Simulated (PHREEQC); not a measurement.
Acid mine or pickling water: speciation

Synthetic water in mg/kgw, 28 °C, pH 3.62, pe 9.8:

```
constituent  mg/kgw
-----------  ------
Na             84.1
K              16.4
Ca              158
Mg             31.6
Cl             71.1
S(6) as SO4     629
Fe(3)          1.49
Al            0.483
Zn             3.62
Ba             1.32
```

Valence states are taken as typed.

Computed with PHREEQC (ion-association model, wateq4f.dat).

Question: Give the saturation index SI = log(IAP/K) of Fe(OH)3(a) (Fe(OH)3), Jarosite-Na (NaFe3(SO4)2(OH)6), before anything precipitates. Which could form?

Answer: Fe(OH)3(a) -0.80; Jarosite-Na -0.63. All of them are undersaturated. (pH 3.62.)

A positive SI says that a solid can form, not how fast.
